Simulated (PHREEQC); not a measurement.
Part of a PHREEQC output (ion-association model, wateq4f.dat) (species under 1e-09 mol/kgw left out):

```
Initial solution 1.

-----------------------------Solution composition------------------------------

	Elements           Molality       Moles

	Na                1.260e-01   1.260e-01
	P                 6.300e-02   6.300e-02

----------------------------Description of solution----------------------------

                                       pH  =   9.239      Charge balance
                                       pe  =   4.000
                        Activity of water  =   0.997
                 Ionic strength (mol/kgw)  =   1.807e-01
                       Mass of water (kg)  =   1.000e+00
                 Total alkalinity (eq/kg)  =   6.300e-02
                       Temperature (°C)  =  25.00
                  Electrical balance (eq)  =   1.674e-11
 Percent error, 100*(Cat-|An|)/(Cat+|An|)  =   0.00
                               Iterations  =   9
                                  Total H  = 1.110755e+02
                                  Total O  = 5.575824e+01

----------------------------Distribution of species----------------------------

                                               Log       Log       Log    mole V
   Species          Molality    Activity  Molality  Activity     Gamma  cm³/mol

   OH-             2.418e-05   1.729e-05    -4.616    -4.762    -0.146     (0)
   H2O             5.551e+01   9.969e-01     1.744    -0.001     0.000     18.07
Na            1.260e-01
   Na+             1.217e-01   9.118e-02    -0.915    -1.040    -0.126     (0)
   NaHPO4-         4.253e-03   3.200e-03    -2.371    -2.495    -0.124     (0)
P             6.300e-02
   HPO4-2          5.833e-02   1.800e-02    -1.234    -1.745    -0.511     (0)
   NaHPO4-         4.253e-03   3.200e-03    -2.371    -2.495    -0.124     (0)
   H2PO4-          2.223e-04   1.673e-04    -3.653    -3.777    -0.124     (0)
   PO4-3           1.981e-04   1.406e-05    -3.703    -4.852    -1.149     (0)

------------------------------Saturation indices-------------------------------

  Phase               SI** log IAP   log K(298 K,   1 atm)

  H2(g)           -26.48    -29.63   -3.15  H2
  H2O(g)           -1.51     -0.00    1.51  H2O
  O2(g)           -30.24    -33.13   -2.89  O2

**For a gas, SI = log10(fugacity). Fugacity = pressure * phi / 1 atm.
  For ideal gases, phi = 1.
```

What share of the Na does its main species hold, and what mean charge does dissolved Na carry?

Na+ holds 97 % of the Na; over all its species the charge per Na is 0.93.

No solid was allowed to form. Species that the database lacks are ignored. H3PO4, which wateq4f.dat lacks, is added to it with the constant of phreeqc.dat. Rows of some solids may be left out of the saturation table. The pe isn't typed and stays at its default of 4, so the indices of metals, sulfur and redox gases mean little.
